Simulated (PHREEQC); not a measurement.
Part of a PHREEQC output (ion-association model, phreeqc.dat) (species under 1e-09 mol/kgw left out):

```
Initial solution 1.

-----------------------------Solution composition------------------------------

	Elements           Molality       Moles

	Mg                1.300e-02   1.300e-02
	N(5)              1.360e-02   1.360e-02
	Na                1.820e-03   1.820e-03
	Pb                6.800e-03   6.800e-03
	S(6)              1.391e-02   1.391e-02

----------------------------Description of solution----------------------------

                                       pH  =   5.289      Charge balance
                                       pe  =   4.000
    Specific Conductance (µS/cm,  50°C)  = 4431
                        Density (g/cm³)  =   0.99162
                               Volume (L)  =   1.01243
                        Activity of water  =   0.999
                 Ionic strength (mol/kgw)  =   4.413e-02
                       Mass of water (kg)  =   1.000e+00
                 Total alkalinity (eq/kg)  =  -4.753e-16
                       Temperature (°C)  =  50.00
                  Electrical balance (eq)  =  -2.030e-12
 Percent error, 100*(Cat-|An|)/(Cat+|An|)  =  -0.00
                               Iterations  =   7
                                  Total H  = 1.110125e+02
                                  Total O  = 5.560267e+01

----------------------------Distribution of species----------------------------

                                               Log       Log       Log    mole V
   Species          Molality    Activity  Molality  Activity     Gamma  cm³/mol

   H+              6.022e-06   5.138e-06    -5.220    -5.289    -0.069      0.00
   OH-             1.310e-08   1.065e-08    -7.883    -7.973    -0.090     -3.54
   H2O             5.551e+01   9.993e-01     1.744    -0.000     0.000     18.23
Mg            1.300e-02
   Mg+2            8.204e-03   3.966e-03    -2.086    -2.402    -0.316    -22.17
   MgSO4           4.796e-03   4.845e-03    -2.319    -2.315     0.004      6.53
   MgOH+           2.686e-08   2.248e-08    -7.571    -7.648    -0.077     (0)
N(5)          1.360e-02
   NO3-            1.328e-02   1.072e-02    -1.877    -1.970    -0.093     31.37
   PbNO3+          3.238e-04   2.658e-04    -3.490    -3.575    -0.086     (0)
Na            1.820e-03
   Na+             1.790e-03   1.476e-03    -2.747    -2.831    -0.084     -0.29
   NaSO4-          2.972e-05   2.464e-05    -4.527    -4.608    -0.082     14.03
Pb            6.800e-03
   Pb+2            3.691e-03   1.676e-03    -2.433    -2.776    -0.343    -15.34
   PbSO4           2.684e-03   2.711e-03    -2.571    -2.567     0.004     (0)
   PbNO3+          3.238e-04   2.658e-04    -3.490    -3.575    -0.086     (0)
   Pb(SO4)2-2      9.016e-05   4.094e-05    -4.045    -4.388    -0.343     (0)
   PbOH+           7.743e-06   6.356e-06    -5.111    -5.197    -0.086     (0)
   Pb2OH+3         1.409e-06   2.385e-07    -5.851    -6.623    -0.772     (0)
S(6)          1.391e-02
   SO4-2           6.217e-03   2.877e-03    -2.206    -2.541    -0.335     16.91
   MgSO4           4.796e-03   4.845e-03    -2.319    -2.315     0.004      6.53
   PbSO4           2.684e-03   2.711e-03    -2.571    -2.567     0.004     (0)
   Pb(SO4)2-2      9.016e-05   4.094e-05    -4.045    -4.388    -0.343     (0)
   NaSO4-          2.972e-05   2.464e-05    -4.527    -4.608    -0.082     14.03
   HSO4-           3.174e-06   2.605e-06    -5.498    -5.584    -0.086     41.47

------------------------------Saturation indices-------------------------------

  Phase               SI** log IAP   log K(323 K,   1 atm)

  Anglesite         2.35     -5.32   -7.67  PbSO4
  H2(g)           -18.69    -21.83   -3.14  H2
  H2O(g)           -0.92     -0.00    0.92  H2O
  O2(g)           -38.25    -41.28   -3.03  O2
  Pb(OH)2           0.45      7.80    7.36  Pb(OH)2

**For a gas, SI = log10(fugacity). Fugacity = pressure * phi / 1 atm.
  For ideal gases, phi = 1.
```

### Question
What share of the S does its main species hold, and what mean charge does dissolved S carry?

### Answer
SO4-2 holds 45 % of the S; over all its species the charge per S is -0.91.

Precipitation was switched off in this run. The solution is supersaturated, for example in Anglesite, Pb(OH)2, so a real one may precipitate; this is no full list. Complexes and solids missing from the database can't appear. Constants without temperature data keep their 25 °C values here. Rows of some solids may be left out of the saturation table. The pe isn't typed and stays at its default of 4, so the indices of metals, sulfur and redox gases mean little. Solids whose constants lack an enthalpy keep their 25 °C log K in the table.
